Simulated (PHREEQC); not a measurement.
PHREEQC input (ion-association model, phreeqc.dat):

```
SOLUTION 1
  temp 25
  units mol/kgw
  pH 7 charge
  S(6) 0.04
  Cl 0.096
  Ca 0.048
  Mn(2) 0.012
END
```

Output (species under 1e-12 mol/kgw left out):

```
Initial solution 1.

-----------------------------Solution composition------------------------------

	Elements           Molality       Moles

	Ca                4.800e-02   4.800e-02
	Cl                9.600e-02   9.600e-02
	Mn(2)             1.200e-02   1.200e-02
	S(6)              4.000e-02   4.000e-02

----------------------------Description of solution----------------------------

                                       pH  =   1.511      Charge balance
                                       pe  =   4.000
    Specific Conductance (µS/cm,  25°C)  = 21659
                        Density (g/cm³)  =   1.00503
                               Volume (L)  =   1.00483
                        Activity of water  =   0.996
                 Ionic strength (mol/kgw)  =   1.953e-01
                       Mass of water (kg)  =   1.000e+00
                 Total alkalinity (eq/kg)  =  -5.600e-02
                       Temperature (°C)  =  25.00
                  Electrical balance (eq)  =   7.840e-12
 Percent error, 100*(Cat-|An|)/(Cat+|An|)  =   0.00
                               Iterations  =   8
                                  Total H  = 1.110684e+02
                                  Total O  = 5.566622e+01

----------------------------Distribution of species----------------------------

                                               Log       Log       Log    mole V
   Species          Molality    Activity  Molality  Activity     Gamma  cm³/mol

   H+              3.860e-02   3.082e-02    -1.413    -1.511    -0.098      0.00
   H2O             5.551e+01   9.962e-01     1.744    -0.002     0.000     18.07
Ca            4.800e-02
   Ca+2            3.789e-02   1.225e-02    -1.422    -1.912    -0.490    -17.22
   CaSO4           7.879e-03   8.242e-03    -2.104    -2.084     0.020      7.50
   CaHSO4+         2.234e-03   1.670e-03    -2.651    -2.777    -0.126     (0)
Cl            9.600e-02
   Cl-             9.484e-02   6.803e-02    -1.023    -1.167    -0.144     18.45
   MnCl+           1.107e-03   8.195e-04    -2.956    -3.086    -0.131     -2.88
   MnCl2           2.327e-05   2.434e-05    -4.633    -4.614     0.020     85.89
   MnCl3-          6.160e-07   4.560e-07    -6.210    -6.341    -0.131     44.23
Mn(2)         1.200e-02
   Mn+2            8.968e-03   2.957e-03    -2.047    -2.529    -0.482    -17.56
   MnSO4           1.901e-03   1.989e-03    -2.721    -2.701     0.020     22.54
   MnCl+           1.107e-03   8.195e-04    -2.956    -3.086    -0.131     -2.88
   MnCl2           2.327e-05   2.434e-05    -4.633    -4.614     0.020     85.89
   MnCl3-          6.160e-07   4.560e-07    -6.210    -6.341    -0.131     44.23
   MnOH+           3.318e-12   2.456e-12   -11.479   -11.610    -0.131     (0)
S(6)          4.000e-02
   HSO4-           1.516e-02   1.133e-02    -1.819    -1.946    -0.126     40.65
   SO4-2           1.282e-02   3.782e-03    -1.892    -2.422    -0.530     16.06
   CaSO4           7.879e-03   8.242e-03    -2.104    -2.084     0.020      7.50
   CaHSO4+         2.234e-03   1.670e-03    -2.651    -2.777    -0.126     (0)
   MnSO4           1.901e-03   1.989e-03    -2.721    -2.701     0.020     22.54

------------------------------Saturation indices-------------------------------

  Phase               SI** log IAP   log K(298 K,   1 atm)

  Gypsum            0.24     -4.34   -4.58  CaSO4:2H2O
  H2(g)           -11.07    -14.17   -3.10  H2
  H2O(g)           -1.50     -0.00    1.50  H2O
  Hausmannite     -48.54     12.49   61.03  Mn3O4
  Manganite       -19.34      6.00   25.34  MnOOH
  O2(g)           -61.15    -64.04   -2.89  O2
  Pyrochroite     -14.71      0.49   15.20  Mn(OH)2
  Pyrolusite      -29.87     11.51   41.38  MnO2:H2O

**For a gas, SI = log10(fugacity). Fugacity = pressure * phi / 1 atm.
  For ideal gases, phi = 1.
```

Precipitation was switched off in this run. Examples of supersaturated solids here: Gypsum. Others may be too. Species that the database lacks are ignored. Rows of some solids may be left out of the saturation table. The pe isn't typed and stays at its default of 4, so the indices of metals, sulfur and redox gases mean little.
